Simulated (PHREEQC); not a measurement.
Part of a PHREEQC output (ion-association model, phreeqc.dat) (species under 1e-09 mol/kgw left out):

```
Initial solution 1.

-----------------------------Solution composition------------------------------

	Elements           Molality       Moles

	C(4)              1.100e-02   1.100e-02
	Cl                8.500e-03   8.500e-03
	N(-3)             8.500e-03   8.500e-03
	Na                2.200e-02   2.200e-02

----------------------------Description of solution----------------------------

                                       pH  =   9.863      Charge balance
                                       pe  =   4.000
    Specific Conductance (µS/cm,  25°C)  = 2362
                        Density (g/cm³)  =   0.99819
                               Volume (L)  =   1.00344
                        Activity of water  =   0.999
                 Ionic strength (mol/kgw)  =   2.660e-02
                       Mass of water (kg)  =   1.000e+00
                 Total alkalinity (eq/kg)  =   2.200e-02
                       Total CO2 (mol/kg)  =   1.100e-02
                       Temperature (°C)  =  25.00
                  Electrical balance (eq)  =   7.575e-15
 Percent error, 100*(Cat-|An|)/(Cat+|An|)  =   0.00
                               Iterations  =   8
                                  Total H  = 1.110466e+02
                                  Total O  = 5.553930e+01

----------------------------Distribution of species----------------------------

                                               Log       Log       Log    mole V
   Species          Molality    Activity  Molality  Activity     Gamma  cm³/mol

   OH-             8.659e-05   7.369e-05    -4.063    -4.133    -0.070     -3.96
   H2O             5.551e+01   9.992e-01     1.744    -0.000     0.000     18.07
C(4)          1.100e-02
   HCO3-           6.630e-03   5.715e-03    -2.178    -2.243    -0.065     24.87
   CO3-2           3.538e-03   1.953e-03    -2.451    -2.709    -0.258     -4.76
   NaCO3-          7.722e-04   6.611e-04    -3.112    -3.180    -0.067     -0.79
   NaHCO3          5.807e-05   5.843e-05    -4.236    -4.233     0.003      1.80
   CO2             1.754e-06   1.765e-06    -5.756    -5.753     0.003     34.43
Cl            8.500e-03
   Cl-             8.500e-03   7.248e-03    -2.071    -2.140    -0.069     18.20
N(-3)         8.500e-03
   NH3             6.605e-03   6.646e-03    -2.180    -2.177     0.003     24.42
   NH4+            1.895e-03   1.600e-03    -2.722    -2.796    -0.073     18.07
Na            2.200e-02
   Na+             2.117e-02   1.818e-02    -1.674    -1.740    -0.066     -1.29
   NaCO3-          7.722e-04   6.611e-04    -3.112    -3.180    -0.067     -0.79
   NaHCO3          5.807e-05   5.843e-05    -4.236    -4.233     0.003      1.80

------------------------------Saturation indices-------------------------------

  Phase               SI** log IAP   log K(298 K,   1 atm)

  CO2(g)           -4.29     -5.75   -1.47  CO2
  H2(g)           -27.77    -30.88   -3.10  H2
  H2O(g)           -1.50     -0.00    1.50  H2O
  Halite           -5.45     -3.88    1.57  NaCl
  NH3(g)           -3.97     -2.18    1.80  NH3
  O2(g)           -27.74    -30.63   -2.89  O2

**For a gas, SI = log10(fugacity). Fugacity = pressure * phi / 1 atm.
  For ideal gases, phi = 1.
```

**Question.** What share of the N does its main species hold, and what mean charge does dissolved N carry?

**Answer.** NH3 holds 78 % of the N; over all its species the charge per N is 0.22.

No solid was allowed to form. Rows of some solids may be left out of the saturation table. The pe isn't typed and stays at its default of 4, so the indices of metals, sulfur and redox gases mean little.
